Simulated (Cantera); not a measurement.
## Equilibrium for silicon etching in halogen gases: Si + Br2

Charge: 1 mol Si, 4.8 mol Br2, equilibrated at 78.0 Pa.

Cantera equilibrium calculation (NASA polynomials, part measured and part estimated; ideal gas, pure solids and liquids). Candidate condensed phases: Br2, Si; 9 gas species. The tables' values for SiBr3, SiBr are old estimates; treat these amounts as uncertain. The numbers say what is thermodynamically allowed, not how fast it happens.

```
T (K)     x Br     x Br2   x SiBr4   x SiBr2   x SiBr3
-----  -------  --------  --------  --------  --------
723    0.00195     0.735     0.263    <1e-12  2.36e-11
823     0.0139     0.725     0.261    <1e-12   2.31e-9
923     0.0635     0.682     0.255  1.27e-11   8.33e-8
1023     0.201     0.563     0.237   1.99e-9   1.51e-6
1123     0.444     0.352     0.205   1.57e-7   1.74e-5
1223     0.679     0.147     0.174   9.23e-6  0.000163
1323     0.795    0.0464     0.156  0.000456   0.00138
1423     0.837    0.0145     0.126    0.0136   0.00830
1523     0.869   0.00518    0.0325    0.0811    0.0123
1623     0.880   0.00201   0.00269     0.110   0.00481
1723     0.883  0.000856  0.000233     0.114   0.00166
```
x: gas mole fraction; nothing condenses.

From 723 K to 1723 K nothing is condensed. The main Si-bearing gas is SiBr4 at 723 K and SiBr2 at 1723 K.
